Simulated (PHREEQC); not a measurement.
Make-up at 25 °C: 0.0038 mol/kgw Na2HPO4. Closed to the air; pH follows from the charge balance.

Computed with PHREEQC (ion-association model, wateq4f.dat).

```
quantity                  before    after
------------------------  ------  -------
pH                          9.25     4.87
ionic strength (mol/kgw)  0.0113  0.00383
```

Problem. Name the change that produced these shifts.
A) temperature from 25 to 40 °C
B) Na2HPO4 from 0.0038 to 0.0019 mol/kgw
C) Na2HPO4 from 0.0038 to 0.019 mol/kgw
D) Na2HPO4 replaced by NaAsO2 at the same molality
E) Na2HPO4 replaced by NaH2PO4 at the same molality

Solution. E, Na2HPO4 replaced by NaH2PO4 at the same molality

Precipitation was switched off in this run. H3PO4, which wateq4f.dat lacks, is added to it with the constant of phreeqc.dat.
